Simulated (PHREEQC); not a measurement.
TMAH is added in steps, without added water, to 1 kg of water holding 0.0016 mol/kgw Na2HAsO4, 0.00035 mol/kgw NH3 and 0.00079 mol/kgw NaCl, at 23 °C. Oxygen is held at 0.21 atm. No CO2 enters from the air. Precipitation was switched off in this run.

Base run: PHREEQC, ion-association model, wateq4f.dat. Each further column changes one thing. The table gives HAsO4-2 (mol/kgw).

| TMAH added (mol) | base | NH3 replaced by NH4BF4 at the same molality | 0.0002 mol/kgw HCl added | NaCl from 0.00079 to 0.000395 mol/kgw | solids may form |
|---|---|---|---|---|---|
| 0 | 0.00157 | 0.000548 | 0.00158 | 0.00157 | 0.00157 |
| 0.0025 | 0.000950 | 0.00135 | 0.000985 | 0.000952 | 0.000950 |
| 0.005 | 0.000623 | 0.000817 | 0.000641 | 0.000625 | 0.000623 |
| 0.0075 | 0.000448 | [?] | 0.000457 | 0.000449 | 0.000448 |
| 0.01 | 0.000343 | 0.000404 | 0.000349 | 0.000344 | 0.000343 |
| 0.0125 | 0.000274 | [?] | 0.000278 | 0.000275 | 0.000274 |
| 0.015 | 0.000227 | [?] | 0.000230 | 0.000228 | 0.000227 |

Problem. Fill in the missing entries.

Solution. 
- 0.0075, NH3 replaced by NH4BF4 at the same molality: 0.000551
- 0.0125, NH3 replaced by NH4BF4 at the same molality: 0.000314
- 0.015, NH3 replaced by NH4BF4 at the same molality: 0.000255

(CH3)4N+ isn't in the database: it is added as a free cation with an ion size of 4 Å. Real BF4- forms and hydrolyses slowly; the run takes it at equilibrium. Solids allowed in the column 'solids may form': Halite.
